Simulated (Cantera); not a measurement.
Input: 1 mol Cu, 4.9 mol NH₃, 3.9 mol CO, held at 0.190 bar.

Cantera equilibrium calculation (NASA polynomials, part measured and part estimated; ideal gas, pure solids and liquids). Candidate condensed phases: C, C₆H₆, C₇H₈, C₈H₁₈, Cu, CuO, Cu(OH)₂, Cu₂O, H₂O; 139 gas species. Kinetics and transport are ignored. All values below are at 1550 K.

Base state: H₂ 0.536, CO 0.285, N₂ 0.179, H₂O 0.000131, HCN 0.000123, Cu 9.77e-5, H 5.29e-5, CH₄ 2.97e-5 (mole fractions); condensed: Cu(l).

**Question.** What changes in the equilibrium state with this change: Cu replaced by Pb?

**Answer.** 
```
species       before     after
----------  --------  --------
H₂             0.536     0.500
CO             0.285     0.265
N₂             0.179     0.167
Pb                 0    0.0680
Cu           9.77e-5         0
Pb₂                0   1.28e-5
CH₄          2.97e-5   2.51e-5
H₂O         0.000131  0.000118
Cu(l), mol     0.999         0
```
Further candidate phases: Pb, PbO, PbO₂, Pb₃O₄.
